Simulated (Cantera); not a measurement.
An isothermal, constant-pressure homogeneous reactor starts with C2H6 : O2 : N2 = 0.01 : 0.0083 : 1 (molar parts), equivalence ratio 4.2, at 1598 K and 0.987 atm.

Detailed kinetics in Cantera: GRI-Mech 3.0 (53 species, 325 reactions).

One state of this run: x C2H6 = 1.31e-7; x O2 = 1.51e-12; x H2O = 0.00599; x H = 7.30e-6; x CO = 0.00806; x CH2O = 1.98e-8. x: mole fraction; the columns are a selection and need not sum to one.

**Question.** Which value of t (s) does it belong to?
(A) 0.000168
(B) 1.19
(C) 10.9
(D) 0.130

**Answer.** B, 1.19
